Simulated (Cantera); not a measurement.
**Stirred combustor or abatement burner**

A perfectly stirred reactor is fed with 9.02 % CO, 9.02 % H₂, 1.17 % CH₄, 16.5 % O₂, 61.9 % N₂, 2.34 % H₂O, equivalence ratio 0.69, at 500000 Pa; it is adiabatic with a 473 K inlet, and is followed from long to short residence time, starting on the burning branch (τ in s: 0.028, 0.013, 0.0063, 0.003, 0.0014, 0.00066, 0.00031, 0.00015, 7e-05).

Cantera simulation using GRI-Mech 3.0 (53 species, 325 reactions); the numbers are that mechanism's predictions, not measurements.

```tsv
τ (s)	T (K)	x CO	x H₂	x CH₄	x N₂O	x H₂O₂	x CH₂O
0.028	2108	0.000961	0.000236	7.63e-7	6.50e-7	2.23e-7	1.11e-7
0.013	2105	0.00126	0.000293	1.48e-6	7.43e-7	2.38e-7	2.19e-7
0.0063	2099	0.00176	0.000392	2.62e-6	8.88e-7	2.67e-7	3.97e-7
0.0030	2089	0.00263	0.000567	4.48e-6	1.09e-6	3.17e-7	6.97e-7
0.0014	2073	0.00409	0.000865	7.54e-6	1.30e-6	3.99e-7	1.20e-6
0.00066	2049	0.00633	0.00132	1.25e-5	1.41e-6	5.21e-7	2.00e-6
0.00031	2012	0.00970	0.00201	2.10e-5	1.38e-6	6.96e-7	3.32e-6
0.00015	1961	0.0144	0.00293	3.58e-5	1.25e-6	9.41e-7	5.41e-6
7.0e-5	1887	0.0215	0.00423	6.72e-5	1.08e-6	1.34e-6	9.31e-6
```
x: mole fraction; the columns are a selection and need not sum to one.
